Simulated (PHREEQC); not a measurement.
Predominance of Fe at 25 °C: total Fe 8e-05 mol/kgw, in an inert sodium salt; pH is set by adding NaOH or an inert acid, and the ionic strength runs from 0.0013 to 0.14 mol/kgw over the map. No CO2 enters from the air. The second axis is pe, inside the stability field of water, with full redox equilibrium. Solids allowed: Goethite, Magnetite. Others were left out.  Each point names the form that holds most of the Fe.

All values are PHREEQC results (ion-association model, wateq4f.dat), not measurements.

Task: Which form predominates at each of these points? (1) pH 9, pe -5.5 (Eh -0.33 V); (2) pH 11, pe 2 (Eh 0.12 V); (3) pH 1, pe 3.5 (Eh 0.21 V); (4) pH 10, pe -8.5 (Eh -0.50 V); (5) pH 2, pe 0.5 (Eh 0.03 V); (6) pH 10, pe 0.5 (Eh 0.03 V).

Result: (1) Magnetite (solid); (2) Goethite (solid); (3) Fe+2; (4) Magnetite (solid); (5) Fe+2; (6) Goethite (solid).

Phases and species missing from the database can't appear, and slow reactions may keep a real system off this map.  Solid Fe(OH)2 and iron metal are not in the database.
